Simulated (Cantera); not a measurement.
# Adiabatic ignition

An adiabatic, constant-pressure homogeneous reactor starts with 3.98 % CH₄, 2.51 % CO, 17.4 % O₂, 65.3 % N₂, 10.8 % H₂O, equivalence ratio 0.53, at 1498 K and 1300000 Pa.

Model: GRI-Mech 3.0 (53 species, 325 reactions), integrated in Cantera. The pressure lies above the range GRI-Mech 3.0 was tuned for (to about 10 atm).

| t (s) | T (K) | x CH₄ | x CO | x O₂ | x HO₂ | x CH₂CO | x H₂O₂ | x C₂H₄ |
|---|---|---|---|---|---|---|---|---|
| 1.00e-6 | 1498 | 0.0398 | 0.0251 | 0.174 | 3.97e-7 | 3.63e-12 | 8.76e-9 | 7.01e-12 |
| 5.99e-6 | 1498 | 0.0398 | 0.0251 | 0.174 | 1.57e-6 | 2.01e-10 | 6.02e-8 | 4.41e-9 |
| 3.59e-5 | 1499 | 0.0395 | 0.0251 | 0.174 | 7.20e-6 | 3.03e-8 | 3.14e-7 | 3.73e-6 |
| 0.000215 | 2428 | <1e-12 | 0.00155 | 0.0817 | 1.50e-5 | <1e-12 | 1.15e-6 | <1e-12 |
| 0.00129 | 2425 | <1e-12 | 0.00154 | 0.0810 | 1.48e-5 | <1e-12 | 1.13e-6 | <1e-12 |
| 0.00774 | 2415 | <1e-12 | 0.00148 | 0.0782 | 1.40e-5 | <1e-12 | 1.09e-6 | <1e-12 |
| 0.0464 | 2409 | <1e-12 | 0.00144 | 0.0765 | 1.35e-5 | <1e-12 | 1.06e-6 | <1e-12 |
| 0.278 | 2409 | <1e-12 | 0.00144 | 0.0765 | 1.35e-5 | <1e-12 | 1.06e-6 | <1e-12 |
| 1.67 | 2409 | <1e-12 | 0.00144 | 0.0765 | 1.35e-5 | <1e-12 | 1.06e-6 | <1e-12 |
| 10.0 | 2409 | <1e-12 | 0.00144 | 0.0765 | 1.35e-5 | <1e-12 | 1.06e-6 | <1e-12 |
x: mole fraction; the columns are a selection and need not sum to one.

The time of steepest temperature rise comes out as 0.140 ms and the temperature at 10.0 s is 2409 K. The equilibrium temperature comes out as 2409 K and the x(CH₄) at 10.0 s is <1e-12 (gas-phase equilibrium <1e-12). The x(CO) at 10.0 s is 0.00144 (gas-phase equilibrium 0.00144) and the x(O₂) at 10.0 s is 0.0765 (gas-phase equilibrium 0.0765).
